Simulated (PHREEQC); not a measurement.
PHREEQC input (ion-association model, phreeqc.dat):

```
SOLUTION 1
  temp 25
  units mol/kgw
  pH 7 charge
  F 0.0554
  Si 0.0086
  Cl 0.0013
END
```

Output (species under 1e-10 mol/kgw left out):

```
Initial solution 1.

-----------------------------Solution composition------------------------------

	Elements           Molality       Moles

	Cl                1.300e-03   1.300e-03
	F                 5.540e-02   5.540e-02
	Si                8.600e-03   8.600e-03

----------------------------Description of solution----------------------------

                                       pH  =   1.797      Charge balance
                                       pe  =   4.000
    Specific Conductance (µS/cm,  25°C)  = 5798
                        Density (g/cm³)  =   0.99796
                               Volume (L)  =   1.00343
                        Activity of water  =   0.999
                 Ionic strength (mol/kgw)  =   2.641e-02
                       Mass of water (kg)  =   1.000e+00
                 Total alkalinity (eq/kg)  =  -5.670e-02
                       Temperature (°C)  =  25.00
                  Electrical balance (eq)  =   1.060e-11
 Percent error, 100*(Cat-|An|)/(Cat+|An|)  =   0.00
                               Iterations  =  11
                                  Total H  = 1.110373e+02
                                  Total O  = 5.550750e+01

----------------------------Distribution of species----------------------------

                                               Log       Log       Log    mole V
   Species          Molality    Activity  Molality  Activity     Gamma  cm³/mol

   H+              1.813e-02   1.594e-02    -1.741    -1.797    -0.056      0.00
   H2O             5.551e+01   9.994e-01     1.744    -0.000     0.000     18.07
Cl            1.300e-03
   Cl-             1.300e-03   1.109e-03    -2.886    -2.955    -0.069     18.20
F             5.540e-02
   SiF6-2          8.280e-03   4.532e-03    -2.082    -2.344    -0.262     43.07
   HF              5.439e-03   5.472e-03    -2.264    -2.262     0.003     12.50
   F-              2.688e-04   2.289e-04    -3.571    -3.640    -0.070     -1.19
   HF2-            5.611e-06   4.806e-06    -5.251    -5.318    -0.067     22.18
Si            8.600e-03
   SiF6-2          8.280e-03   4.532e-03    -2.082    -2.344    -0.262     43.07
   H4SiO4          3.198e-04   3.218e-04    -3.495    -3.492     0.003     52.08

------------------------------Saturation indices-------------------------------

  Phase               SI** log IAP   log K(298 K,   1 atm)

  Chalcedony        0.06     -3.49   -3.55  SiO2
  H2(g)           -11.64    -14.74   -3.10  H2
  H2O(g)           -1.50     -0.00    1.50  H2O
  O2(g)           -60.00    -62.89   -2.89  O2
  Quartz            0.49     -3.49   -3.98  SiO2
  SiO2(a)          -0.78     -3.49   -2.71  SiO2

**For a gas, SI = log10(fugacity). Fugacity = pressure * phi / 1 atm.
  For ideal gases, phi = 1.
```

No solid was allowed to form. The solution is supersaturated, for example in Quartz (slow to form), Chalcedony (slow to form), so a real one may precipitate; this is no full list. SiF6-2 is the database's only silicon fluoride. Rows of some solids may be left out of the saturation table. The pe isn't typed and stays at its default of 4, so the indices of metals, sulfur and redox gases mean little. The printed conductance leaves out ions that have no diffusion coefficient in the database.
